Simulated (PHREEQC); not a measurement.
PHREEQC input (ion-association model, wateq4f.dat):

```
SOLUTION 1
  temp 66
  units mmol/kgw
  pH 7 charge
  S(6) 34.2
  Zn 3.2
  Na 62
  Cl 1.62
  Ni 0.81
END
```

Output (species under 1e-12 mol/kgw left out):

```
Initial solution 1.

-----------------------------Solution composition------------------------------

	Elements           Molality       Moles

	Cl                1.620e-03   1.620e-03
	Na                6.200e-02   6.200e-02
	Ni                8.100e-04   8.100e-04
	S(6)              3.420e-02   3.420e-02
	Zn                3.200e-03   3.200e-03

----------------------------Description of solution----------------------------

                                       pH  =   5.801      Charge balance
                                       pe  =   4.000
                        Activity of water  =   0.998
                 Ionic strength (mol/kgw)  =   9.202e-02
                       Mass of water (kg)  =   1.000e+00
                 Total alkalinity (eq/kg)  =  -1.115e-19
                       Temperature (°C)  =  66.00
                  Electrical balance (eq)  =   2.159e-16
 Percent error, 100*(Cat-|An|)/(Cat+|An|)  =   0.00
                               Iterations  =   7
                                  Total H  = 1.110124e+02
                                  Total O  = 5.564302e+01

----------------------------Distribution of species----------------------------

                                               Log       Log       Log    mole V
   Species          Molality    Activity  Molality  Activity     Gamma  cm³/mol

   H+              1.933e-06   1.580e-06    -5.714    -5.801    -0.088      0.00
   OH-             1.063e-07   7.998e-08    -6.973    -7.097    -0.124     (0)
   H2O             5.551e+01   9.984e-01     1.744    -0.001     0.000     18.38
Cl            1.620e-03
   Cl-             1.609e-03   1.214e-03    -2.794    -2.916    -0.122     (0)
   ZnCl+           1.085e-05   8.247e-06    -4.964    -5.084    -0.119     (0)
   NiCl+           5.881e-07   4.529e-07    -6.231    -6.344    -0.113     (0)
   ZnOHCl          1.281e-08   1.308e-08    -7.893    -7.883     0.009     (0)
   ZnCl2           1.186e-08   1.212e-08    -7.926    -7.917     0.009     (0)
   NiCl2           1.954e-09   1.996e-09    -8.709    -8.700     0.009     (0)
   ZnCl3-          2.695e-11   2.048e-11   -10.569   -10.689    -0.119     (0)
Na            6.200e-02
   Na+             5.836e-02   4.506e-02    -1.234    -1.346    -0.112     (0)
   NaSO4-          3.638e-03   2.835e-03    -2.439    -2.547    -0.108     (0)
Ni            8.100e-04
   Ni+2            4.224e-04   1.486e-04    -3.374    -3.828    -0.454     (0)
   NiSO4           3.863e-04   3.946e-04    -3.413    -3.404     0.009     (0)
   NiCl+           5.881e-07   4.529e-07    -6.231    -6.344    -0.113     (0)
   Ni(SO4)2-2      4.414e-07   1.552e-07    -6.355    -6.809    -0.454     (0)
   NiOH+           2.121e-07   1.633e-07    -6.673    -6.787    -0.113     (0)
   NiCl2           1.954e-09   1.996e-09    -8.709    -8.700     0.009     (0)
   Ni(OH)2         5.807e-12   5.932e-12   -11.236   -11.227     0.009     (0)
S(6)          3.420e-02
   SO4-2           2.805e-02   9.989e-03    -1.552    -2.000    -0.448     (0)
   NaSO4-          3.638e-03   2.835e-03    -2.439    -2.547    -0.108     (0)
   ZnSO4           1.559e-03   1.592e-03    -2.807    -2.798     0.009     (0)
   NiSO4           3.863e-04   3.946e-04    -3.413    -3.404     0.009     (0)
   Zn(SO4)2-2      2.785e-04   9.795e-05    -3.555    -4.009    -0.454     (0)
   HSO4-           5.539e-06   4.250e-06    -5.257    -5.372    -0.115     (0)
   Ni(SO4)2-2      4.414e-07   1.552e-07    -6.355    -6.809    -0.454     (0)
Zn            3.200e-03
   ZnSO4           1.559e-03   1.592e-03    -2.807    -2.798     0.009     (0)
   Zn+2            1.345e-03   5.152e-04    -2.871    -3.288    -0.417     (0)
   Zn(SO4)2-2      2.785e-04   9.795e-05    -3.555    -4.009    -0.454     (0)
   ZnCl+           1.085e-05   8.247e-06    -4.964    -5.084    -0.119     (0)
   ZnOH+           7.135e-06   5.495e-06    -5.147    -5.260    -0.113     (0)
   ZnOHCl          1.281e-08   1.308e-08    -7.893    -7.883     0.009     (0)
   ZnCl2           1.186e-08   1.212e-08    -7.926    -7.917     0.009     (0)
   Zn(OH)2         2.535e-09   2.589e-09    -8.596    -8.587     0.009     (0)
   ZnCl3-          2.695e-11   2.048e-11   -10.569   -10.689    -0.119     (0)

------------------------------Saturation indices-------------------------------

  Phase               SI** log IAP   log K(339 K,   1 atm)

  Bianchite        -3.51     -5.29   -1.78  ZnSO4:6H2O
  Bunsenite        -2.56      7.77   10.33  NiO
  Goslarite        -3.63     -5.29   -1.67  ZnSO4:7H2O
  H2(g)           -19.60    -22.91   -3.31  H2
  H2O(g)           -0.58     -0.00    0.58  H2O
  Halite           -5.93     -4.26    1.66  NaCl
  Mirabilite       -5.27     -4.70    0.57  Na2SO4:10H2O
  Morenosite       -3.73     -5.83   -2.10  NiSO4:7H2O
  Ni(OH)2          -5.73      7.77   13.50  Ni(OH)2
  Ni4(OH)6SO4     -14.51     17.49   32.00  Ni4(OH)6SO4
  O2(g)           -31.85    -34.93   -3.08  O2
  Retgersite       -3.89     -5.83   -1.94  NiSO4:6H2O
  Thenardite       -4.46     -4.69   -0.23  Na2SO4
  Zincite(c)       -0.89      8.31    9.20  ZnO
  Zincosite        -6.60     -5.29    1.31  ZnSO4
  Zn(OH)2-a        -4.14      8.31   12.45  Zn(OH)2
  Zn(OH)2-b        -3.44      8.31   11.75  Zn(OH)2
  Zn(OH)2-c        -3.89      8.31   12.20  Zn(OH)2
  Zn(OH)2-e        -3.19      8.31   11.50  Zn(OH)2
  Zn(OH)2-g        -3.40      8.31   11.71  Zn(OH)2
  Zn2(OH)2SO4      -4.48      3.02    7.50  Zn2(OH)2SO4
  Zn2(OH)3Cl       -7.29      7.91   15.20  Zn2(OH)3Cl
  Zn3O(SO4)2      -15.79     -2.26   13.53  ZnO:2ZnSO4
  Zn4(OH)6SO4      -8.75     19.65   28.40  Zn4(OH)6SO4
  Zn5(OH)8Cl2     -14.37     24.13   38.50  Zn5(OH)8Cl2
  ZnCl2           -14.60     -9.12    5.48  ZnCl2
  ZnMetal         -33.79    -11.29   22.50  Zn
  ZnO(a)           -3.00      8.31   11.31  ZnO
  ZnSO4:H2O        -3.78     -5.29   -1.51  ZnSO4:H2O

**For a gas, SI = log10(fugacity). Fugacity = pressure * phi / 1 atm.
  For ideal gases, phi = 1.
```

Precipitation was switched off in this run. Away from 25 °C the constants follow the database's enthalpies or fits; those with neither stay at their 25 °C values. Rows of some solids may be left out of the saturation table. The pe isn't typed and stays at its default of 4, so the indices of metals, sulfur and redox gases mean little. Solids whose constants lack an enthalpy keep their 25 °C log K in the table.
